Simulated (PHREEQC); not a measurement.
Part of a PHREEQC output (ion-association model, wateq4f.dat) (species under 1e-09 mol/kgw left out):

```
Initial solution 1.

-----------------------------Solution composition------------------------------

	Elements           Molality       Moles

	C(4)              1.700e-04   1.700e-04
	Cl                3.585e-01   3.585e-01
	Fe(3)             9.500e-03   9.500e-03
	Na                3.302e-01   3.302e-01

----------------------------Description of solution----------------------------

                                       pH  =   2.638      Charge balance
                                       pe  =   4.000
                        Activity of water  =   0.988
                 Ionic strength (mol/kgw)  =   3.654e-01
                       Mass of water (kg)  =   1.000e+00
                 Total alkalinity (eq/kg)  =  -1.883e-02
                       Total CO2 (mol/kg)  =   1.700e-04
                       Temperature (°C)  =  25.00
                  Electrical balance (eq)  =  -9.757e-13
 Percent error, 100*(Cat-|An|)/(Cat+|An|)  =  -0.00
                               Iterations  =  10
                                  Total H  = 1.110185e+02
                                  Total O  = 5.550970e+01

----------------------------Distribution of species----------------------------

                                               Log       Log       Log    mole V
   Species          Molality    Activity  Molality  Activity     Gamma  cm³/mol

   H+              2.970e-03   2.302e-03    -2.527    -2.638    -0.111      0.00
   H2O             5.551e+01   9.882e-01     1.744    -0.005     0.000     18.07
C(4)          1.700e-04
   CO2             1.699e-04   1.849e-04    -3.770    -3.733     0.037     (0)
   HCO3-           4.971e-08   3.529e-08    -7.304    -7.452    -0.149     (0)
   NaHCO3          4.320e-09   4.699e-09    -8.365    -8.328     0.037     (0)
Cl            3.585e-01
   Cl-             3.519e-01   2.344e-01    -0.454    -0.630    -0.176     (0)
   FeCl+2          3.873e-03   9.316e-04    -2.412    -3.031    -0.619     (0)
   FeCl2+          1.335e-03   9.755e-04    -2.875    -3.011    -0.136     (0)
   FeCl3           2.102e-05   2.287e-05    -4.677    -4.641     0.037     (0)
Fe(3)         9.500e-03
   FeCl+2          3.873e-03   9.316e-04    -2.412    -3.031    -0.619     (0)
   FeOH+2          1.516e-03   3.647e-04    -2.819    -3.438    -0.619     (0)
   FeCl2+          1.335e-03   9.755e-04    -2.875    -3.011    -0.136     (0)
   Fe+3            1.303e-03   1.316e-04    -2.885    -3.881    -0.996     (0)
   Fe2(OH)2+4      5.416e-04   3.579e-06    -3.266    -5.446    -2.180     (0)
   Fe3(OH)4+5      9.872e-05   3.876e-08    -4.006    -7.412    -3.406     (0)
   Fe(OH)2+        7.301e-05   5.183e-05    -4.137    -4.285    -0.149     (0)
   FeCl3           2.102e-05   2.287e-05    -4.677    -4.641     0.037     (0)
   Fe(OH)3         2.635e-09   2.866e-09    -8.579    -8.543     0.037     (0)
Na            3.302e-01
   Na+             3.302e-01   2.368e-01    -0.481    -0.626    -0.144     (0)
   NaHCO3          4.320e-09   4.699e-09    -8.365    -8.328     0.037     (0)

------------------------------Saturation indices-------------------------------

  Phase               SI** log IAP   log K(298 K,   1 atm)

  CO2(g)           -2.27     -3.73   -1.47  CO2
  Fe(OH)2.7Cl.3     6.08      3.04   -3.04  Fe(OH)2.7Cl0.3
  Fe(OH)3(a)       -0.87      4.02    4.89  Fe(OH)3
  Goethite          5.02      4.02   -1.00  FeOOH
  H2(g)           -13.28    -16.43   -3.15  H2
  H2O(g)           -1.52     -0.01    1.51  H2O
  Halite           -2.84     -1.26    1.58  NaCl
  Hematite         12.06      8.05   -4.01  Fe2O3
  Maghemite         1.66      8.05    6.39  Fe2O3
  Nahcolite        -7.53     -8.08   -0.55  NaHCO3
  Natron          -15.14    -16.45   -1.31  Na2CO3:10H2O
  O2(g)           -56.65    -59.54   -2.89  O2
  Thermonatrite   -16.52    -16.40    0.12  Na2CO3:H2O
  Trona           -23.69    -24.48   -0.80  NaHCO3:Na2CO3:2H2O

**For a gas, SI = log10(fugacity). Fugacity = pressure * phi / 1 atm.
  For ideal gases, phi = 1.
```

Question: What share of the Cl does its main species hold, and what mean charge does dissolved Cl carry?

Answer: Cl- holds 98 % of the Cl; over all its species the charge per Cl is -0.96.

No solid was allowed to form. Examples of supersaturated solids here: Hematite (slow to form), Goethite (slow to form). Others may be too. Rows of some solids may be left out of the saturation table. The pe isn't typed and stays at its default of 4, so the indices of metals, sulfur and redox gases mean little.
